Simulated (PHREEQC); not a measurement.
PHREEQC input (ion-association model, wateq4f.dat):

```
SOLUTION 1
  temp 70
  units mmol/kgw
  pH 7 charge
  I 4
  Cs 4
  F 0.4
  K 0.2
  C(4) 1 CO2(g) -3.5
END
```

Output (species under 1e-12 mol/kgw left out):

```
Initial solution 1.

-----------------------------Solution composition------------------------------

	Elements           Molality       Moles

	C(4)              4.527e-06   4.527e-06  Equilibrium with CO2(g)
	Cs                4.000e-03   4.000e-03
	F                 4.000e-04   4.000e-04
	I                 4.000e-03   4.000e-03
	K                 2.000e-04   2.000e-04

----------------------------Description of solution----------------------------

                                       pH  =   4.017      Charge balance
                                       pe  =   4.000
                        Activity of water  =   1.000
                 Ionic strength (mol/kgw)  =   4.303e-03
                       Mass of water (kg)  =   1.000e+00
                 Total alkalinity (eq/kg)  =  -2.000e-04
                       Total CO2 (mol/kg)  =   4.527e-06
                       Temperature (°C)  =  70.00
                  Electrical balance (eq)  =   1.315e-12
 Percent error, 100*(Cat-|An|)/(Cat+|An|)  =   0.00
                               Iterations  =  10
                                  Total H  = 1.110126e+02
                                  Total O  = 5.550623e+01

----------------------------Distribution of species----------------------------

                                               Log       Log       Log    mole V
   Species          Molality    Activity  Molality  Activity     Gamma  cm³/mol

   H+              1.031e-04   9.608e-05    -3.987    -4.017    -0.031      0.00
   OH-             1.735e-09   1.604e-09    -8.761    -8.795    -0.034     (0)
   H2O             5.551e+01   9.999e-01     1.744    -0.000     0.000     18.43
C(4)          4.527e-06
   CO2             4.502e-06   4.507e-06    -5.347    -5.346     0.000     (0)
   HCO3-           2.486e-08   2.305e-08    -7.605    -7.637    -0.033     (0)
Cs            4.000e-03
   Cs+             4.000e-03   3.702e-03    -2.398    -2.432    -0.034     (0)
F             4.000e-04
   F-              3.029e-04   2.801e-04    -3.519    -3.553    -0.034     (0)
   HF              9.681e-05   9.690e-05    -4.014    -4.014     0.000     (0)
   HF2-            1.284e-07   1.188e-07    -6.891    -6.925    -0.034     (0)
   H2F2            4.242e-09   4.246e-09    -8.372    -8.372     0.000     (0)
I             4.000e-03
   I-              4.000e-03   3.702e-03    -2.398    -2.432    -0.034     (0)
K             2.000e-04
   K+              2.000e-04   1.850e-04    -3.699    -3.733    -0.034     (0)

------------------------------Saturation indices-------------------------------

  Phase               SI** log IAP   log K(343 K,   1 atm)

  CO2(g)           -3.50     -5.35   -1.85  CO2
  H2(g)           -16.03    -19.35   -3.32  H2
  H2O(g)           -0.50     -0.00    0.50  H2O
  O2(g)           -37.97    -41.05   -3.09  O2

**For a gas, SI = log10(fugacity). Fugacity = pressure * phi / 1 atm.
  For ideal gases, phi = 1.
```

Precipitation was switched off in this run. Away from 25 °C the constants follow the database's enthalpies or fits; those with neither stay at their 25 °C values. Rows of some solids may be left out of the saturation table. The pe isn't typed and stays at its default of 4, so the indices of metals, sulfur and redox gases mean little. Solids whose constants lack an enthalpy keep their 25 °C log K in the table.
